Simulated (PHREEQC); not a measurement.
Part of a PHREEQC output (ion-association model, phreeqc.dat) (species under 1e-09 mol/kgw left out):

```
Initial solution 1.

-----------------------------Solution composition------------------------------

	Elements           Molality       Moles

	Cl                3.800e-02   3.800e-02
	Cu(2)             1.900e-02   1.900e-02
	Na                3.200e-01   3.200e-01
	S(6)              1.610e-01   1.610e-01

----------------------------Description of solution----------------------------

                                       pH  =   3.332      Charge balance
                                       pe  =   4.000
    Specific Conductance (µS/cm,  20°C)  = 20827
                        Density (g/cm³)  =   1.02057
                               Volume (L)  =   1.00471
                        Activity of water  =   0.992
                 Ionic strength (mol/kgw)  =   4.245e-01
                       Mass of water (kg)  =   1.000e+00
                 Total alkalinity (eq/kg)  =  -2.000e-03
                       Temperature (°C)  =  20.00
                  Electrical balance (eq)  =  -4.974e-13
 Percent error, 100*(Cat-|An|)/(Cat+|An|)  =  -0.00
                               Iterations  =   7
                                  Total H  = 1.110144e+02
                                  Total O  = 5.615022e+01

----------------------------Distribution of species----------------------------

                                               Log       Log       Log    mole V
   Species          Molality    Activity  Molality  Activity     Gamma  cm³/mol

   H+              6.030e-04   4.651e-04    -3.220    -3.332    -0.113      0.00
   H2O             5.551e+01   9.916e-01     1.744    -0.004     0.000     18.05
Cl            3.800e-02
   Cl-             3.782e-02   2.508e-02    -1.422    -1.601    -0.178     18.46
   CuCl+           1.799e-04   1.195e-04    -3.745    -3.923    -0.178      2.85
   CuCl2           1.381e-06   1.523e-06    -5.860    -5.817     0.042     24.79
Cu(2)         1.900e-02
   CuSO4           1.023e-02   1.128e-02    -1.990    -1.948     0.042     12.42
   Cu+2            8.592e-03   2.271e-03    -2.066    -2.644    -0.578    -25.51
   CuCl+           1.799e-04   1.195e-04    -3.745    -3.923    -0.178      2.85
   CuCl2           1.381e-06   1.523e-06    -5.860    -5.817     0.042     24.79
   CuOH+           7.291e-08   4.842e-08    -7.137    -7.315    -0.178     (0)
   Cu2(OH)2+2      2.150e-09   6.193e-10    -8.668    -9.208    -0.540     (0)
Na            3.200e-01
   Na+             2.843e-01   2.053e-01    -0.546    -0.688    -0.141     -0.95
   NaSO4-          3.570e-02   2.510e-02    -1.447    -1.600    -0.153     19.57
S(6)          1.610e-01
   SO4-2           1.137e-01   2.519e-02    -0.944    -1.599    -0.655     16.03
   NaSO4-          3.570e-02   2.510e-02    -1.447    -1.600    -0.153     19.57
   CuSO4           1.023e-02   1.128e-02    -1.990    -1.948     0.042     12.42
   HSO4-           1.397e-03   1.024e-03    -2.855    -2.990    -0.135     40.44

------------------------------Saturation indices-------------------------------

  Phase               SI** log IAP   log K(293 K,   1 atm)

  H2(g)           -14.70    -17.79   -3.09  H2
  H2O(g)           -1.64     -0.00    1.63  H2O
  Halite           -3.85     -2.29    1.57  NaCl
  O2(g)           -55.59    -58.44   -2.85  O2

**For a gas, SI = log10(fugacity). Fugacity = pressure * phi / 1 atm.
  For ideal gases, phi = 1.
```

Problem. What share of the Na does its main species hold, and what mean charge does dissolved Na carry?

Solution. Na+ holds 89 % of the Na; over all its species the charge per Na is 0.78.

This is a speciation only: nothing precipitates in the calculation. Rows of some solids may be left out of the saturation table. The pe isn't typed and stays at its default of 4, so the indices of metals, sulfur and redox gases mean little.
